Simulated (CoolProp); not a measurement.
The fluid at 293.15 K and 1.37 MPa (liquid) is heated at constant pressure to 305 K. The same conditions are run with several fluids, on thermodynamics alone (safety and materials aside).

Computed with CoolProp (reference Helmholtz-energy equation of state of each fluid (R124: de Vries 1995; R1234ze(E): Thol 2016; n-dodecane: Lemmon 2004; n-pentane: Thol 2019; C3F8 (R218): Lemmon 2006)).

```json
[
 {"fluid": "R124", "heat (kJ/kg)": "?", "final density (kg/m³)": "?"},
 {"fluid": "R1234ze(E)", "heat (kJ/kg)": "?", "final density (kg/m³)": "?"},
 {"fluid": "n-dodecane", "heat (kJ/kg)": "?", "final density (kg/m³)": "?"},
 {"fluid": "n-pentane", "heat (kJ/kg)": "27.4", "final density (kg/m³)": "?"},
 {"fluid": "C3F8 (R218)", "heat (kJ/kg)": "13.9", "final density (kg/m³)": "?"}
]
```

### Question
Some entries are withheld; supply them.

### Answer

- R124, heat (kJ/kg): 13.4
- R124, final density (kg/m³): 1340
- R1234ze(E), heat (kJ/kg): 16.4
- R1234ze(E), final density (kg/m³): 1140
- n-dodecane, heat (kJ/kg): 26.2
- n-dodecane, final density (kg/m³): 742
- n-pentane, final density (kg/m³): 616
- C3F8 (R218), final density (kg/m³): 1290
